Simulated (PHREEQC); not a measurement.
## Alkaline etch or developer (model solution)

Consider water at 45 °C with 0.017 mol NH3, 0.0003 mol K2SiO3 and 0.29 mol (CH3)4NCl per kg of water. Closed to the air; pH follows from the charge balance.

All values are PHREEQC results (ion-association model, wateq4f.dat), not measurements.

**Question.** Give the saturation index SI = log(IAP/K) of SiO2(a) (SiO2), Chalcedony (SiO2), before anything precipitates. Which could form?

**Answer.** SiO2(a) -1.84; Chalcedony -1.06. All of them are undersaturated. (pH 10.22.)

(CH3)4N+ isn't in the database: it is added as a free cation with an ion size of 4 Å. At this temperature some constants are extrapolated from 25 °C, and those without enthalpy data are left unchanged.
